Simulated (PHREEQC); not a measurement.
PHREEQC input (ion-association model, phreeqc.dat):

```
SOLUTION 1
  temp 25
  units mmol/kgw
  pH 7 charge
  S(6) 1.5
  Cl 0.91
  Na 0.25
  Cu(2) 0.33
END
```

Output:

```
Initial solution 1.

-----------------------------Solution composition------------------------------

	Elements           Molality       Moles

	Cl                9.100e-04   9.100e-04
	Cu(2)             3.300e-04   3.300e-04
	Na                2.500e-04   2.500e-04
	S(6)              1.500e-03   1.500e-03

----------------------------Description of solution----------------------------

                                       pH  =   2.590      Charge balance
                                       pe  =   4.000
    Specific Conductance (µS/cm,  25°C)  = 1208
                        Density (g/cm³)  =   0.99721
                               Volume (L)  =   1.00300
                        Activity of water  =   1.000
                 Ionic strength (mol/kgw)  =   5.092e-03
                       Mass of water (kg)  =   1.000e+00
                 Total alkalinity (eq/kg)  =  -3.000e-03
                       Temperature (°C)  =  25.00
                  Electrical balance (eq)  =   2.356e-14
 Percent error, 100*(Cat-|An|)/(Cat+|An|)  =   0.00
                               Iterations  =   9
                                  Total H  = 1.110154e+02
                                  Total O  = 5.551222e+01

----------------------------Distribution of species----------------------------

                                               Log       Log       Log    mole V
   Species          Molality    Activity  Molality  Activity     Gamma  cm³/mol

   H+              2.757e-03   2.573e-03    -2.560    -2.590    -0.030      0.00
   OH-             4.251e-12   3.934e-12   -11.372   -11.405    -0.034     -4.07
   H2O             5.551e+01   9.999e-01     1.744    -0.000     0.000     18.07
Cl            9.100e-04
   Cl-             9.095e-04   8.420e-04    -3.041    -3.075    -0.033     18.11
   CuCl+           5.286e-07   4.896e-07    -6.277    -6.310    -0.033      0.67
   CuCl2           2.211e-10   2.214e-10    -9.655    -9.655     0.001     31.02
   CuCl3-          7.141e-16   6.614e-16   -15.146   -15.180    -0.033     (0)
   CuCl4-2         3.768e-21   2.791e-21   -20.424   -20.554    -0.130     (0)
Cu(2)         3.300e-04
   Cu+2            2.898e-04   2.160e-04    -3.538    -3.666    -0.128    -26.48
   CuSO4           3.967e-05   3.971e-05    -4.402    -4.401     0.001     13.09
   CuCl+           5.286e-07   4.896e-07    -6.277    -6.310    -0.033      0.67
   CuOH+           9.064e-10   8.396e-10    -9.043    -9.076    -0.033     (0)
   CuCl2           2.211e-10   2.214e-10    -9.655    -9.655     0.001     31.02
   Cu(OH)2         6.810e-13   6.818e-13   -12.167   -12.166     0.001     (0)
   Cu2(OH)2+2      4.188e-13   3.085e-13   -12.378   -12.511    -0.133     (0)
   CuCl3-          7.141e-16   6.614e-16   -15.146   -15.180    -0.033     (0)
   CuCl4-2         3.768e-21   2.791e-21   -20.424   -20.554    -0.130     (0)
   Cu(OH)3-        1.724e-23   1.597e-23   -22.764   -22.797    -0.033     (0)
   Cu(OH)4-2       1.681e-33   1.238e-33   -32.774   -32.907    -0.133     (0)
H(0)          9.360e-17
   H2              4.680e-17   4.685e-17   -16.330   -16.329     0.001     28.61
Na            2.500e-04
   Na+             2.489e-04   2.308e-04    -3.604    -3.637    -0.033     -1.42
   NaSO4-          1.122e-06   1.041e-06    -5.950    -5.982    -0.032     14.07
   NaOH            9.068e-26   9.079e-26   -25.042   -25.042     0.001     (0)
O(0)          0.000e+00
   O2              0.000e+00   0.000e+00   -59.722   -59.722     0.001     30.40
S(6)          1.500e-03
   SO4-2           1.216e-03   9.005e-04    -2.915    -3.046    -0.131     14.66
   HSO4-           2.431e-04   2.252e-04    -3.614    -3.647    -0.033     40.31
   CuSO4           3.967e-05   3.971e-05    -4.402    -4.401     0.001     13.09
   NaSO4-          1.122e-06   1.041e-06    -5.950    -5.982    -0.032     14.07

------------------------------Saturation indices-------------------------------

  Phase               SI** log IAP   log K(298 K,   1 atm)

  H2(g)           -13.23    -16.33   -3.10  H2
  H2O(g)           -1.50     -0.00    1.50  H2O
  Halite           -8.28     -6.71    1.57  NaCl
  O2(g)           -56.83    -59.72   -2.89  O2

**For a gas, SI = log10(fugacity). Fugacity = pressure * phi / 1 atm.
  For ideal gases, phi = 1.
```

This is a speciation only: nothing precipitates in the calculation. Rows of some solids may be left out of the saturation table. The pe isn't typed and stays at its default of 4, so the indices of metals, sulfur and redox gases mean little.
